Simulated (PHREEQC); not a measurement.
PHREEQC input (ion-association model, wateq4f.dat):

```
SOLUTION 1
  temp 25
  units mg/L
  pH 2.89
  pe 10.3
  Na 20.1
  K 20.2
  Ca 76.7
  Mg 17.9
  Cl 73.1
  S(6) 348 as SO4
  Cu(2) 0.36
END
```

Output (species under 1e-10 mol/kgw left out):

```
Initial solution 1.

-----------------------------Solution composition------------------------------

	Elements           Molality       Moles

	Ca                1.915e-03   1.915e-03
	Cl                2.063e-03   2.063e-03
	Cu(2)             5.668e-06   5.668e-06
	K                 5.169e-04   5.169e-04
	Mg                7.367e-04   7.367e-04
	Na                8.748e-04   8.748e-04
	S(6)              3.625e-03   3.625e-03

----------------------------Description of solution----------------------------

                                       pH  =   2.890
                                       pe  =  10.300
                        Activity of water  =   1.000
                 Ionic strength (mol/kgw)  =   1.250e-02
                       Mass of water (kg)  =   1.000e+00
                 Total alkalinity (eq/kg)  =  -1.679e-03
                       Temperature (°C)  =  25.00
                  Electrical balance (eq)  =  -9.271e-04
 Percent error, 100*(Cat-|An|)/(Cat+|An|)  =  -6.15
                               Iterations  =   4
                                  Total H  = 1.110141e+02
                                  Total O  = 5.552072e+01

----------------------------Distribution of species----------------------------

                                               Log       Log       Log    mole V
   Species          Molality    Activity  Molality  Activity     Gamma  cm³/mol

   H+              1.422e-03   1.288e-03    -2.847    -2.890    -0.043      0.00
   H2O             5.551e+01   9.998e-01     1.744    -0.000     0.000     18.07
Ca            1.915e-03
   Ca+2            1.551e-03   9.998e-04    -2.809    -3.000    -0.191     (0)
   CaSO4           3.610e-04   3.620e-04    -3.442    -3.441     0.001     (0)
   CaHSO4+         3.061e-06   2.732e-06    -5.514    -5.563    -0.049     (0)
Cl            2.063e-03
   Cl-             2.063e-03   1.837e-03    -2.685    -2.736    -0.050     (0)
   CuCl+           1.643e-08   1.465e-08    -7.784    -7.834    -0.050     (0)
Cu(2)         5.668e-06
   Cu+2            4.557e-06   2.963e-06    -5.341    -5.528    -0.187     (0)
   CuSO4           1.095e-06   1.098e-06    -5.961    -5.959     0.001     (0)
   CuCl+           1.643e-08   1.465e-08    -7.784    -7.834    -0.050     (0)
K             5.169e-04
   K+              5.104e-04   4.546e-04    -3.292    -3.342    -0.050     (0)
   KSO4-           6.468e-06   5.797e-06    -5.189    -5.237    -0.048     (0)
Mg            7.367e-04
   Mg+2            5.775e-04   3.752e-04    -3.238    -3.426    -0.187     (0)
   MgSO4           1.592e-04   1.596e-04    -3.798    -3.797     0.001     (0)
Na            8.748e-04
   Na+             8.669e-04   7.748e-04    -3.062    -3.111    -0.049     (0)
   NaSO4-          7.864e-06   7.048e-06    -5.104    -5.152    -0.048     (0)
S(6)          3.625e-03
   SO4-2           2.832e-03   1.815e-03    -2.548    -2.741    -0.193     (0)
   CaSO4           3.610e-04   3.620e-04    -3.442    -3.441     0.001     (0)
   HSO4-           2.544e-04   2.273e-04    -3.594    -3.643    -0.049     (0)
   MgSO4           1.592e-04   1.596e-04    -3.798    -3.797     0.001     (0)
   NaSO4-          7.864e-06   7.048e-06    -5.104    -5.152    -0.048     (0)
   KSO4-           6.468e-06   5.797e-06    -5.189    -5.237    -0.048     (0)
   CaHSO4+         3.061e-06   2.732e-06    -5.514    -5.563    -0.049     (0)
   CuSO4           1.095e-06   1.098e-06    -5.961    -5.959     0.001     (0)

------------------------------Saturation indices-------------------------------

  Phase               SI** log IAP   log K(298 K,   1 atm)

  Antlerite       -16.06     -7.77    8.29  Cu3(OH)4SO4
  Atacamite       -12.46     -5.12    7.34  Cu2(OH)3Cl
  Brochantite     -22.85     -7.51   15.34  Cu4(OH)6SO4
  Brucite         -14.49      2.35   16.84  Mg(OH)2
  Chalcanthite     -5.63     -8.27   -2.64  CuSO4:5H2O
  Cu(OH)2          -8.39      0.25    8.64  Cu(OH)2
  CuOCuSO4        -19.55     -8.02   11.53  CuO:CuSO4
  CuSO4           -11.28     -8.27    3.01  CuSO4
  Epsomite         -4.03     -6.17   -2.14  MgSO4:7H2O
  Gypsum           -1.16     -5.74   -4.58  CaSO4:2H2O
  H2(g)           -26.38    -29.53   -3.15  H2
  H2O(g)           -1.51     -0.00    1.51  H2O
  Halite           -7.43     -5.85    1.58  NaCl
  Langite         -24.30     -7.51   16.79  Cu4(OH)6SO4:H2O
  Melanothallite  -14.73    -11.00    3.73  CuCl2
  Mirabilite       -7.85     -8.96   -1.11  Na2SO4:10H2O
  O2(g)           -30.43    -33.32   -2.89  O2
  Portlandite     -20.02      2.78   22.80  Ca(OH)2
  Tenorite         -7.37      0.25    7.62  CuO
  Thenardite       -8.78     -8.96   -0.18  Na2SO4

**For a gas, SI = log10(fugacity). Fugacity = pressure * phi / 1 atm.
  For ideal gases, phi = 1.
```

No solid was allowed to form. Rows of some solids may be left out of the saturation table.
